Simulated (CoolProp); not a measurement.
A simple Rankine cycle with R1234yf: condensing at 298.15 K, boiler at 2.31 MPa, turbine inlet 363.9 K, turbine efficiency 0.85, pump efficiency 0.8, no recuperator. Each further row changes one setting.

Model: reference Helmholtz-energy equation of state, Lemmon 2022, in CoolProp.

| case | thermal efficiency (%) | net work (kJ/kg) | heat in (kJ/kg) | turbine exit temperature (K) | volume ratio over the turbine |
|---|---|---|---|---|---|
| as stated | 9.7 | 18.3 | 188 | 321.5 | 3.84 |
| turbine inlet 383.9 K | 9.8 | 21.0 | 215 | 344.7 | 3.63 |
| condensing temperature 290.15 K | 11.1 | 22.2 | 199 | 315.2 | 4.86 |
| boiler pressure 1.62 MPa | 7.4 | 14.8 | 201 | 337.3 | 2.47 |
| turbine efficiency 0.75 | 8.5 | 15.9 | 188 | 323.8 | 3.88 |
